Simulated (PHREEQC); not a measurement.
Part of a PHREEQC output (ion-association model, wateq4f.dat) (species under 1e-09 mol/kgw left out):

```
Initial solution 1.

-----------------------------Solution composition------------------------------

	Elements           Molality       Moles

	Cl                5.566e-01   5.566e-01
	Cu(2)             2.500e-01   2.500e-01
	Na                4.900e-02   4.900e-02

----------------------------Description of solution----------------------------

                                       pH  =   2.241      Charge balance
                                       pe  =   4.000
                        Activity of water  =   0.986
                 Ionic strength (mol/kgw)  =   6.788e-01
                       Mass of water (kg)  =   1.000e+00
                 Total alkalinity (eq/kg)  =  -7.600e-03
                       Temperature (°C)  =  25.00
                  Electrical balance (eq)  =   9.607e-13
 Percent error, 100*(Cat-|An|)/(Cat+|An|)  =   0.00
                               Iterations  =   8
                                  Total H  = 1.110200e+02
                                  Total O  = 5.550622e+01

----------------------------Distribution of species----------------------------

                                               Log       Log       Log    mole V
   Species          Molality    Activity  Molality  Activity     Gamma  cm³/mol

   H+              7.600e-03   5.735e-03    -2.119    -2.241    -0.122      0.00
   H2O             5.551e+01   9.865e-01     1.744    -0.006     0.000     18.07
Cl            5.566e-01
   Cl-             4.902e-01   3.053e-01    -0.310    -0.515    -0.206     (0)
   CuCl+           5.642e-02   3.546e-02    -1.249    -1.450    -0.202     (0)
   CuCl2           4.972e-03   5.814e-03    -2.303    -2.236     0.068     (0)
   CuCl3-          1.002e-05   6.298e-06    -4.999    -5.201    -0.202     (0)
   CuCl4-2         4.992e-08   9.638e-09    -7.302    -8.016    -0.714     (0)
Cu(2)         2.500e-01
   Cu+2            1.886e-01   4.314e-02    -0.724    -1.365    -0.641     (0)
   CuCl+           5.642e-02   3.546e-02    -1.249    -1.450    -0.202     (0)
   CuCl2           4.972e-03   5.814e-03    -2.303    -2.236     0.068     (0)
   CuCl3-          1.002e-05   6.298e-06    -4.999    -5.201    -0.202     (0)
   CuOH+           1.181e-07   7.421e-08    -6.928    -7.130    -0.202     (0)
   CuCl4-2         4.992e-08   9.638e-09    -7.302    -8.016    -0.714     (0)
   Cu2(OH)2+2      7.729e-09   2.410e-09    -8.112    -8.618    -0.506     (0)
Na            4.900e-02
   Na+             4.900e-02   3.462e-02    -1.310    -1.461    -0.151     (0)

------------------------------Saturation indices-------------------------------

  Phase               SI** log IAP   log K(298 K,   1 atm)

  Atacamite        -3.88      3.46    7.34  Cu2(OH)3Cl
  Cu(OH)2          -5.53      3.11    8.64  Cu(OH)2
  H2(g)           -12.48    -15.63   -3.15  H2
  H2O(g)           -1.52     -0.01    1.51  H2O
  Halite           -3.56     -1.98    1.58  NaCl
  Melanothallite   -6.13     -2.40    3.73  CuCl2
  O2(g)           -58.23    -61.13   -2.89  O2
  Tenorite         -4.51      3.11    7.62  CuO

**For a gas, SI = log10(fugacity). Fugacity = pressure * phi / 1 atm.
  For ideal gases, phi = 1.
```

### Question
What share of the Cl does its main species hold, and what mean charge does dissolved Cl carry?

### Answer
Cl- holds 88 % of the Cl; over all its species the charge per Cl is -0.78.

Precipitation was switched off in this run. Complexes and solids missing from the database can't appear. Rows of some solids may be left out of the saturation table. The pe isn't typed and stays at its default of 4, so the indices of metals, sulfur and redox gases mean little.
